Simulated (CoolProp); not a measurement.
A single-stage vapour-compression cycle with 1-butene: evaporating at 237.15 K (dew point), condensing at 303.15 K (bubble point), superheat 0 K, subcooling 2 K, compressor efficiency 0.8, no pressure losses. Each further row changes one setting.

Model: reference Helmholtz-energy equation of state, Lemmon 2005, in CoolProp. It is a short technical equation, of lower accuracy than the large ones.

| case | cooling COP | pressure ratio | discharge temperature (K) | refrigerating effect (kJ/kg) | volumetric capacity (kJ/m³) |
|---|---|---|---|---|---|
| as stated | 2.24 | 12.8 | 328.7 | 279 | 217 |
| evaporating temperature 242.15 K | 2.54 | 9.99 | 325.3 | 285 | 280 |
| condensing temperature 298.15 K | 2.50 | 11.1 | 323.1 | 291 | 226 |
| subcooling 7 K | 2.34 | 12.8 | 328.7 | 291 | 226 |
| superheat 10 K | 2.26 | 12.8 | 339.4 | 292 | 218 |
| compressor efficiency 0.7 | 1.96 | 12.8 | 338.8 | 279 | 217 |
